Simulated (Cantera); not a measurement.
An adiabatic, constant-pressure homogeneous reactor starts with 17.7 % C₂H₄, 17.2 % O₂, 65.1 % N₂, equivalence ratio 3.1, at 1600 K and 500000 Pa.

Detailed kinetics in Cantera: GRI-Mech 3.0 (53 species, 325 reactions). GRI-Mech 3.0 was tuned for natural gas; its chemistry of ethylene as a main component is partial and can be far from experiment.

x: mole fraction; the columns are a selection and need not sum to one.

```
t (s)     T (K)    x C₂H₄      x O₂     x CO₂    x C₂H₂     x CH₂     x H₂       x H
--------  -----  --------  --------  --------  --------  --------  -------  --------
3.00e-6    1607     0.172     0.168   2.18e-5  0.000368   2.37e-6  0.00187  0.000257
9.17e-6    2560  0.000155  0.000643    0.0121    0.0488  0.000157    0.140   0.00534
2.80e-5    2555   5.99e-5   5.43e-7    0.0114    0.0382   7.64e-5    0.171   0.00514
8.57e-5    2536   3.23e-5   1.77e-7   0.00662    0.0240   4.29e-5    0.203   0.00546
0.000262   2517       ___       ___       ___       ___       ___    0.231   0.00564
0.000801   2506   5.73e-6   3.93e-9  0.000991   0.00574   7.31e-6    0.247   0.00569
0.00245    2501   2.80e-6  2.11e-10  0.000230   0.00298   2.53e-6    0.253   0.00571
0.00749    2500   1.93e-6  3.18e-12   2.80e-5   0.00208   8.44e-7    0.255   0.00571
0.0229     2499   1.59e-6    <1e-12   7.30e-6   0.00172   5.01e-7    0.255   0.00570
0.0700     2499   1.02e-6    <1e-12   7.35e-6   0.00110   3.94e-7    0.255   0.00569
0.214      2498   3.03e-7    <1e-12   6.99e-6  0.000326   2.17e-7    0.255   0.00567
0.654      2498   1.13e-7    <1e-12   6.01e-6  0.000122   1.46e-7    0.255   0.00567
2.00       2498   1.11e-7    <1e-12   5.99e-6  0.000119   1.44e-7    0.255   0.00567
```

Some entries are withheld; supply them.


- 0.000262, x C₂H₄: 1.39e-5
- 0.000262, x O₂: 3.44e-8
- 0.000262, x CO₂: 0.00293
- 0.000262, x C₂H₂: 0.0123
- 0.000262, x CH₂: 1.92e-5
